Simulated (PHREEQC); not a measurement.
Polishing slurry liquid (model solution)

Make-up at 20 °C and 100 atm: 0.0014 mol/kgw H2SO4 and 0.0012 mol/kgw H4SiO4. Closed to the air; pH follows from the charge balance.

Equilibrium calculation in PHREEQC: ion-association model, phreeqc.dat.

Problem. Give the saturation index SI = log(IAP/K) of Quartz (SiO2), Chalcedony (SiO2), before anything precipitates. Which could form?

Solution. Quartz +1.12; Chalcedony +0.68. Supersaturated: Quartz, Chalcedony. (pH 2.61.)

Under pressure, the constants of complexes without a molar volume in the database are unreliable.
